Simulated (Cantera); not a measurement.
Predominance diagram of Mg at 650 K against the partial pressures of O₂ and Cl₂ (log10, bar). Standard-state values (1 bar) from the NASA 1993 polynomials, evaluated with Cantera. Candidates: Mg(s), MgCl₂(s), MgO(s). Only these pure phases compete in this equilibrium. Not in the tables: oxide halides.

Question: Which phase is stable at these pairs, and which metal-bearing vapour leads over it? (-7.4, -28); (-3.8, -17.5); (-8.6, -21); (-5, -21); (-20.6, -17.5); (-23, -7); (-17, 0)

Answer: 
```tsv
log p(O₂)	log p(Cl₂)	phase	chief vapour	log p (bar)
-7.4	-28	MgO(s)	MgCl₂	-34.3
-3.8	-17.5	MgO(s)	MgCl₂	-25.6
-8.6	-21	MgO(s)	MgCl₂	-26.7
-5	-21	MgO(s)	MgCl₂	-28.5
-20.6	-17.5	MgO(s)	MgCl₂	-17.2
-23	-7	MgCl₂(s)	MgCl₂	-10.4
-17	0	MgCl₂(s)	MgCl₂	-10.4
```
